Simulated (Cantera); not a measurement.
Charge: 1 mol FeS, 170 mol H₂.

These are equilibrium values from Cantera (NASA tables, ideal gas, pure condensed phases), not measurements of a reactor. Candidate condensed phases: Fe, FeS, FeS₂, S; 8 gas species. Mutual solubility and eutectic melting of coexisting phases are not modelled. FeS: taken at fixed stoichiometry. Equilibrium is a limit: real reactors are often held back by kinetics, nucleation or transport.

Question: What condenses at these points (T in °C, P in Pa): (950, 280000); (1400, 130); (1350, 10); (1100, 1700); (1250, 130)?

Answer: 
```
T (°C)  P in Pa  condensed phases  Fe condensed (%)
------  -------  ----------------  ----------------
950      280000          Fe + FeS             100.0
1400        130                Fe              47.2
1350         10          gas only               0.0
1100       1700                Fe             100.0
1250        130                Fe              96.8
```
